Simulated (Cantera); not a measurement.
A Cantera script and what it prints.

```python
import numpy as np
import cantera as ct

gas_names = """
    N2O
""".split()
cond_names = """
    VO(s) VO(L) VN(s) V(cr) V(L)
""".split()


def load(file, names, dense=False):
    # The tables refer to 1 bar. Condensed volumes are neglected.
    table = {s.name: s for s in ct.Species.list_from_file(file)}
    out = []
    for n in names:
        d = dict(table[n].input_data)
        d["thermo"] = dict(d["thermo"], **{"reference-pressure": 1e5})
        if dense:
            d["equation-of-state"] = {"model": "constant-volume", "density": "1e6 g/cm^3"}
        out.append(ct.Species.from_dict(d))
    return out


species = {s.name: s for s in load("nasa_gas.yaml", gas_names) + load("nasa_condensed.yaml", cond_names)}
# Each term lists the table entries of one substance; the one whose range holds T is used.
reactions = {
    'VO + 2 VN = N2O(g) + 3 V':
        [(-1, ['VO(s)', 'VO(L)']), (-2, ['VN(s)']), (1, ['N2O']), (3, ['V(cr)', 'V(L)'])],
}


def pick(names, T):
    return next(species[n] for n in names if species[n].thermo.min_temp <= T <= species[n].thermo.max_temp)


results = []
for label, terms in reactions.items():
    print(label)
    print("     T/K   dH/kJ  dS/(J/K)   dG/kJ   log10 K")
    for T in [300, 775, 850, 925, 1000, 1075, 1150, 1225, 1300]:
        used = [(nu, pick(names, T)) for nu, names in terms]
        dH = sum(nu * s.thermo.h(T) for nu, s in used) / 1e6
        dS = sum(nu * s.thermo.s(T) for nu, s in used) / 1e3
        dG = dH - T * dS / 1e3
        logK = -dG * 1e6 / (ct.gas_constant * T * np.log(10))
        results.append((label, T, dH, dS, dG, logK, [s.name for _, s in used]))
        print(f"{T:8g} {dH:8.1f} {dS:8.1f} {dG:8.1f} {logK:8.2f}")
```

Output:

```
VO + 2 VN = N2O(g) + 3 V
     T/K   dH/kJ  dS/(J/K)   dG/kJ   log10 K
     300    947.7    193.1    889.7  -154.91
     775    939.5    177.8    801.7   -54.04
     850    937.9    175.8    788.5   -48.45
     925    936.3    174.0    775.4   -43.78
    1000    934.7    172.3    762.4   -39.82
    1075    933.0    170.7    749.5   -36.42
    1150    931.3    169.1    736.8   -33.46
    1225    929.5    167.7    724.1   -30.88
    1300    927.8    166.3    711.6   -28.59
```

Cantera with NASA thermochemical tables; ideal gases at 1 bar, condensed phases pure. VN, VO: taken at fixed stoichiometry. Condensed species are held in their standard states even where they would react or evaporate.
